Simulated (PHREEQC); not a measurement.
PHREEQC input (ion-association model, wateq4f.dat):

```
SOLUTION 1
  temp 25
  units mmol/kgw
  pH 7 charge
  S(6) 75.3
  Cu(2) 2.1
  Fe(3) 16.8
END
```

Output (species under 1e-10 mol/kgw left out):

```
Initial solution 1.

-----------------------------Solution composition------------------------------

	Elements           Molality       Moles

	Cu(2)             2.100e-03   2.100e-03
	Fe(3)             1.680e-02   1.680e-02
	S(6)              7.530e-02   7.530e-02

----------------------------Description of solution----------------------------

                                       pH  =   1.346      Charge balance
                                       pe  =   4.000
                        Activity of water  =   0.998
                 Ionic strength (mol/kgw)  =   1.015e-01
                       Mass of water (kg)  =   1.000e+00
                 Total alkalinity (eq/kg)  =  -1.296e-01
                       Temperature (°C)  =  25.00
                  Electrical balance (eq)  =   9.256e-15
 Percent error, 100*(Cat-|An|)/(Cat+|An|)  =   0.00
                               Iterations  =  14
                                  Total H  = 1.111085e+02
                                  Total O  = 5.580746e+01

----------------------------Distribution of species----------------------------

                                               Log       Log       Log    mole V
   Species          Molality    Activity  Molality  Activity     Gamma  cm³/mol

   H+              5.468e-02   4.510e-02    -1.262    -1.346    -0.084      0.00
   H2O             5.551e+01   9.978e-01     1.744    -0.001     0.000     18.07
Cu(2)         2.100e-03
   Cu+2            1.363e-03   5.435e-04    -2.866    -3.265    -0.399     (0)
   CuSO4           7.371e-04   7.545e-04    -3.132    -3.122     0.010     (0)
   CuOH+           1.565e-10   1.202e-10    -9.805    -9.920    -0.115     (0)
Fe(3)         1.680e-02
   FeSO4+          1.145e-02   8.956e-03    -1.941    -2.048    -0.107     (0)
   FeHSO4+2        2.916e-03   1.082e-03    -2.535    -2.966    -0.431     (0)
   Fe(SO4)2-       1.707e-03   1.332e-03    -2.768    -2.875    -0.108     (0)
   Fe+3            6.804e-04   1.201e-04    -3.167    -3.920    -0.753     (0)
   FeOH+2          4.584e-05   1.716e-05    -4.339    -4.766    -0.427     (0)
   Fe2(OH)2+4      4.191e-07   7.925e-09    -6.378    -8.101    -1.723     (0)
   Fe(OH)2+        1.597e-07   1.257e-07    -6.797    -6.901    -0.104     (0)
   Fe3(OH)4+5      1.026e-10   2.081e-13    -9.989   -12.682    -2.693     (0)
S(6)          7.530e-02
   HSO4-           3.845e-02   2.981e-02    -1.415    -1.526    -0.110     (0)
   SO4-2           1.833e-02   6.799e-03    -1.737    -2.168    -0.431     (0)
   FeSO4+          1.145e-02   8.956e-03    -1.941    -2.048    -0.107     (0)
   FeHSO4+2        2.916e-03   1.082e-03    -2.535    -2.966    -0.431     (0)
   Fe(SO4)2-       1.707e-03   1.332e-03    -2.768    -2.875    -0.108     (0)
   CuSO4           7.371e-04   7.545e-04    -3.132    -3.122     0.010     (0)

------------------------------Saturation indices-------------------------------

  Phase               SI** log IAP   log K(298 K,   1 atm)

  Antlerite       -14.87     -6.58    8.29  Cu3(OH)4SO4
  Brochantite     -22.50     -7.16   15.34  Cu4(OH)6SO4
  Chalcanthite     -2.80     -5.44   -2.64  CuSO4:5H2O
  Cu(OH)2          -9.22     -0.58    8.64  Cu(OH)2
  CuOCuSO4        -17.54     -6.01   11.53  CuO:CuSO4
  CuSO4            -8.44     -5.43    3.01  CuSO4
  Fe(OH)3(a)       -4.78      0.11    4.89  Fe(OH)3
  Goethite          1.12      0.12   -1.00  FeOOH
  H2(g)           -10.69    -13.84   -3.15  H2
  H2O(g)           -1.51     -0.00    1.51  H2O
  Hematite          4.24      0.23   -4.01  Fe2O3
  JarositeH        -3.98     -9.37   -5.39  (H3O)Fe3(SO4)2(OH)6
  Langite         -23.95     -7.16   16.79  Cu4(OH)6SO4:H2O
  Maghemite        -6.15      0.23    6.39  Fe2O3
  O2(g)           -61.81    -64.70   -2.89  O2
  Tenorite         -8.19     -0.57    7.62  CuO

**For a gas, SI = log10(fugacity). Fugacity = pressure * phi / 1 atm.
  For ideal gases, phi = 1.
```

No solid was allowed to form. Examples of supersaturated solids here: Hematite (slow to form), Goethite (slow to form). Others may be too. Rows of some solids may be left out of the saturation table. The pe isn't typed and stays at its default of 4, so the indices of metals, sulfur and redox gases mean little.
